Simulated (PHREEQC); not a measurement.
0.026 g of hydrous ferric oxide (600 m²/g; 0.2 weak and 0.005 strong sites per Fe, Dzombak-Morel constants, diffuse double layer) in 1 kg of water with 0.005 mol/kgw of an inert sodium salt and 1e-07 mol/kgw ZnCl2, 3.5e-06 mol/kgw CuSO4 and 3.9e-06 mol/kgw PbCl2, at 25 °C; the pH is set by adding NaOH or the inert anion's acid. Oxygen alone is held at its pressure in air (log pO2 = -0.68). No CO2 enters from the air. Nothing may precipitate in this run.

Base run: PHREEQC, ion-association model, wateq4f.dat. Each further column changes one thing. The table gives Cu sorbed (%).

```
pH     base  no electrostatic term (-no_edl)  background salt from 0.005 to 0.0005 mol/kgw  oxide from 0.026 to 0.13 g/kgw  6.6e-06 mol/kgw Na2SO4 added
-----  ----  -------------------------------  --------------------------------------------  ------------------------------  ----------------------------
3       0.0                              0.0                                           0.0                             0.0                           0.0
3.67    0.1                              0.1                                           0.1                             0.3                           0.1
4.33    0.6                              1.0                                           0.5                             3.5                           [?]
5.67   29.9                             64.3                                          28.6                            81.3                          34.7
6.33   81.4                             96.8                                          81.2                            98.3                          83.6
7      96.2                             99.5                                          95.9                            99.8                          96.3
7.67   97.1                             99.3                                          97.0                            99.8                          97.1
8.33   96.9                             97.2                                          96.9                            99.8                          96.9
9.67   96.2                              [?]                                           [?]                            99.8                          96.2
10.33  95.2                              1.9                                          96.3                            99.7                          95.2
11     92.5                              0.1                                          94.8                             [?]                          92.5
```

Question: Some entries are withheld; supply them.

Answer: 
- 4.33, 6.6e-06 mol/kgw Na2SO4 added: 0.7
- 9.67, no electrostatic term (-no_edl): 25.8
- 9.67, background salt from 0.005 to 0.0005 mol/kgw: 96.7
- 11, oxide from 0.026 to 0.13 g/kgw: 99.6

The database's constant for dissolved Cu(OH)2 is higher than later reviews accept. The oxide is taken as insoluble; below pH 4 it would dissolve. In at least one series the solution becomes supersaturated in solids that the run did not let form, among them Tenorite.
